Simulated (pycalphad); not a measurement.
Phase fields of Si-V as a text map

Computed with pycalphad from the COST 507 light-alloy database (1999), at 1 atm. These are 1990s assessments: newer ones move some temperatures and phases. Diffusion is slow at the low end, where real alloys seldom reach equilibrium.

Columns run from 0.2 at.% V, then 2 to 98 at.% in steps of 2, to 99.8 at.%; rows are temperatures in °C.

```
 2068 aaaaaaaaaaaaaaaaaaaaaaaaaaaaaaaaaaaaaaaaaaaaaaaaaaa
 1989 aaaaaaaaaaaaaaaaaaaaaaaaaaaaabbbbbaaaaaaaaaaaaaaaaa
 1911 aaaaaaaaaaaaaaaaaaaaaaaaaabbbbbbccccccdeaaaaaaaaaaa
 1833 aaaaaaaaaaaaaaaaaaaaaaaabbbbbbbbccccccddeeeeaafgggg
 1754 aaaaaaaaaaaaaaaaaaaaaaabbbbbbbbbccccccdddhhhhhggggg
 1676 aaaaaaaaaaaaaaaaiiaaabbbbbbbbbbbccccccdddhhhhhhgggg
 1598 aaaaaaaaaiiiiiiiijjjjjjjjjjjkkkkccccccdddhhhhhhgggg
 1519 aaaaaiiiiiiiiiiiijjjjjjjjjjjkkkkccccccdddhhhhhhhggg
 1441 aaaiiiiiiiiiiiiiijjjjjjjjjjjkkkkccccccdddhhhhhhhggg
 1363 llllllllllllllllljjjjjjjjjjjkkkkccccccdddhhhhhhhhgg
 1284 llllllllllllllllljjjjjjjjjjjkkkkccccccdddhhhhhhhhgg
 1206 llllllllllllllllljjjjjjjjjjjkkkkccccccddhhhhhhhhhgg
 1128 lllllllllllllllllmmmmmmmmmmmmmmmccccccddhhhhhhhhhgg
 1049 lllllllllllllllllmmmmmmmmmmmmmmmccccccddhhhhhhhhhhg
  971 lllllllllllllllllmmmmmmmmmmmmmmmccccccddhhhhhhhhhhg
  893 lllllllllllllllllmmmmmmmmmmmmmmmccccccddhhhhhhhhhhg
  814 lllllllllllllllllmmmmmmmmmmmmmmmccccccddhhhhhhhhhhg
  736 lllllllllllllllllmmmmmmmmmmmmmmmccccccdhhhhhhhhhhhg
  658 lllllllllllllllllmmmmmmmmmmmmmmmccccccdhhhhhhhhhhhg
  579 lllllllllllllllllmmmmmmmmmmmmmmmccccccdhhhhhhhhhhhh
  501 lllllllllllllllllmmmmmmmmmmmmmmmccccccdhhhhhhhhhhhh
  423 lllllllllllllllllmmmmmmmmmmmmmmmcccccchhhhhhhhhhhhh
  344 lllllllllllllllllmmmmmmmmmmmmmmmcccccchhhhhhhhhhhhh
  266 lllllllllllllllllmmmmmmmmmmmmmmmcccccchhhhhhhhhhhhh
```

Key: a = liquid; b = liquid + SI3V5; c = SI3V5 + SIV3; d = SIV3; e = liquid + SIV3; f = bcc + liquid; g = bcc; h = bcc + SIV3; i = liquid + SI2V; j = SI2V + SI5V6; k = SI3V5 + SI5V6; l = diamond (Si) + SI2V; m = SI2V + SI3V5.

Database names, with the compositions (at.%) that they take in these runs: SI3V5: V 62 Si 38; SIV3: V 75-80 Si 20-25; SI2V: Si 67 V 33; SI5V6: V 55 Si 45.
